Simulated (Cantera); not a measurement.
Source: NASA polynomial tables (part measured, part estimated), evaluated in Cantera. Values are per mole of reaction as written; species without (g) are pure solids or liquids, kept so even where they would boil at 1 bar. TiO: taken at fixed stoichiometry.

### Question
Between 2023 and 2773 K, where is each reaction favourable under standard conditions?
- 3 O(g) + 4 TiO → Ti4O7

### Answer
- 3 O(g) + 4 TiO → Ti4O7: ΔG° is -1113 kJ at 2023 K and -801 kJ at 2773 K; it stays negative (K > 1). ΔH° is -1937 kJ and ΔS° -409 J/K at 2773 K.
